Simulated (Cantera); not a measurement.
Cantera with NASA thermochemical tables; ideal gases at 1 bar, condensed phases pure. Values are per mole of reaction as written; species without (g) are pure solids or liquids, kept so even where they would boil at 1 bar.

2 CsOH → 2 Cs + O₂(g) + H₂(g)

| T (K) | ΔH° (kJ) | ΔS° (J/K) | ΔG° (kJ) | log10 K | condensed phases |
|---|---|---|---|---|---|
| 300 | 833.4 | 308.7 | 740.8 | -128.98 | CsOH(s), Cs(s) |
| 848 | … | … | … | … | CsOH(l), Cs(l) |
| 948 | … | … | … | … | CsOH(l), Cs(l) |
| 1048 | … | … | … | … | CsOH(l), Cs(l) |
| 1148 | … | … | … | … | CsOH(l), Cs(l) |
| 1248 | 779.1 | 226.4 | 496.5 | -20.78 | CsOH(l), Cs(l) |

### Question
Complete the blanks.

### Answer

- 848, ΔH° (kJ): 793.5
- 848, ΔS° (J/K): 240.5
- 848, ΔG° (kJ): 589.6
- 848, log10 K: -36.32
- 948, ΔH° (kJ): 789.5
- 948, ΔS° (J/K): 236.0
- 948, ΔG° (kJ): 565.8
- 948, log10 K: -31.17
- 1048, ΔH° (kJ): 785.7
- 1048, ΔS° (J/K): 232.2
- 1048, ΔG° (kJ): 542.4
- 1048, log10 K: -27.03
- 1148, ΔH° (kJ): 782.2
- 1148, ΔS° (J/K): 229.0
- 1148, ΔG° (kJ): 519.3
- 1148, log10 K: -23.63
